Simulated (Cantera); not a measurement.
What does this Cantera script print?

```python
import numpy as np
import cantera as ct

gas = ct.Solution("gri30.yaml")
gas.TPX = 1300, 500000, {'C2H4': 1, 'O2': 6.82, 'N2': 25.6}
reactor = ct.IdealGasReactor(gas, energy="on", clone=False)
net = ct.ReactorNet([reactor])
net.rtol, net.atol = 1e-08, 1e-16
show = ['C2H4', 'O2', 'N2O', 'HO2', 'C2H']
times = np.geomspace(3e-06, 2, 16)

steps = ct.SolutionArray(gas, extra=["t"])
rows = []
print(f"{'t/s':>10s}{'T/K':>9s}{'P/Pa':>11s}" + "".join(f"{s:>11s}" for s in show))
for t in times:
    while net.time < t:
        t_next = net.step()
        steps.append(gas.state, t=t_next)
    rows.append([np.interp(t, steps.t, y) for y in (steps.T, steps.P, *steps(*show).X.T)])
    print(f"{t:10.3e}{rows[-1][0]:9.1f}{rows[-1][1]:11.4g}" + "".join(f"{x:11.3e}" for x in rows[-1][2:]))
rate = np.gradient(steps.T, steps.t)
print("integrator steps:", len(steps.t))
if steps.T.max() > steps.T[0] + 200:
    print(f"time of steepest temperature rise: {steps.t[rate.argmax()]:.4e} s")
gas.TPX = 1300, 500000, {'C2H4': 1, 'O2': 6.82, 'N2': 25.6}
gas.equilibrate("UV")
print(f"equilibrium (UV): T = {gas.T:.1f} K  " + "  ".join(f"{s} {gas[s].X[0]:.3e}" for s in show))
```

Result:

```
       t/s      T/K       P/Pa       C2H4         O2        N2O        HO2        C2H
 3.000e-06   1300.0      5e+05  2.992e-02  2.041e-01  6.160e-15  1.702e-10  3.476e-20
 7.335e-06   1300.0      5e+05  2.992e-02  2.041e-01  1.597e-14  1.167e-09  2.929e-19
 1.793e-05   1300.0      5e+05  2.992e-02  2.041e-01  5.829e-14  1.525e-08  6.176e-18
 4.384e-05   1300.0      5e+05  2.992e-02  2.041e-01  4.165e-12  2.522e-06  3.013e-15
 1.072e-04   2543.0  9.824e+05  3.958e-26  1.128e-01  2.873e-06  1.332e-05  7.324e-22
 2.621e-04   2545.2  9.829e+05  1.472e-28  1.123e-01  2.776e-06  1.330e-05  2.817e-24
 6.407e-04   2540.8  9.812e+05  1.344e-28  1.114e-01  2.757e-06  1.307e-05  2.520e-24
 1.567e-03   2532.1  9.777e+05  1.132e-28  1.095e-01  2.735e-06  1.263e-05  2.048e-24
 3.830e-03   2520.0  9.728e+05  8.850e-29  1.070e-01  2.731e-06  1.203e-05  1.523e-24
 9.364e-03   2511.7  9.695e+05  7.443e-29  1.052e-01  2.746e-06  1.163e-05  1.238e-24
 2.289e-02   2510.2  9.689e+05  7.224e-29  1.049e-01  2.750e-06  1.157e-05  1.194e-24
 5.597e-02   2510.2  9.689e+05  7.222e-29  1.049e-01  2.750e-06  1.156e-05  1.194e-24
 1.369e-01   2510.2  9.689e+05  7.222e-29  1.049e-01  2.750e-06  1.156e-05  1.194e-24
 3.346e-01   2510.2  9.689e+05  7.222e-29  1.049e-01  2.750e-06  1.156e-05  1.194e-24
 8.180e-01   2510.2  9.689e+05  7.222e-29  1.049e-01  2.750e-06  1.156e-05  1.194e-24
 2.000e+00   2510.2  9.689e+05  7.222e-29  1.049e-01  2.750e-06  1.156e-05  1.194e-24
integrator steps: 1720
time of steepest temperature rise: 7.0929e-05 s
equilibrium (UV): T = 2510.2 K  C2H4 9.428e-29  O2 1.049e-01  N2O 2.750e-06  HO2 1.156e-05  C2H 1.312e-24
```

Cantera simulation using GRI-Mech 3.0 (53 species, 325 reactions); the numbers are that mechanism's predictions, not measurements. GRI-Mech 3.0 was tuned for natural gas; its chemistry of ethylene as a main component is partial and can be far from experiment.
